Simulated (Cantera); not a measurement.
# Silicon carbide growth: SiH4 + C2H2 + H2

Charge: 1 mol SiH4, 0.052 mol C2H2, a varied amount of H2, equilibrated at 0.100 bar.

Cantera equilibrium calculation (NASA polynomials, part measured and part estimated; ideal gas, pure solids and liquids). Candidate condensed phases: C, C6H6, C7H8, C8H18, Si, SiC; 87 gas species. Mutual solubility and eutectic melting of coexisting phases are not modelled. The numbers say what is thermodynamically allowed, not how fast it happens.

Stable condensed phases:

```
T in K \ n(H2) in mol
          16  21  26  33  42  53  68  85 110 140 170
   2473    A   A   A   A   A   A   A   A   A   A   A
   2373    B   B   B   B   C   A   A   A   A   A   A
   2273    B   B   B   B   B   B   B   B   C   C   A
   2173    B   B   B   B   B   B   B   B   B   B   B
   2073    B   B   B   B   B   B   B   B   B   B   B
   1973    B   B   B   B   B   B   B   B   B   B   B
   1873    B   B   B   B   B   B   B   B   B   B   B
   1773    B   B   B   B   B   B   B   B   B   B   B
   1673    B   B   B   B   B   B   B   B   B   B   B
   1573    B   B   B   B   B   B   B   B   B   B   B
   1473    B   B   B   B   B   B   B   B   B   B   B
   1373    B   B   B   B   B   B   B   B   B   B   B
   1273    B   B   B   B   B   B   B   B   B   B   B
   1173    B   B   B   B   B   B   B   B   B   B   B
```

A: gas only; B: Si + SiC; C: SiC.
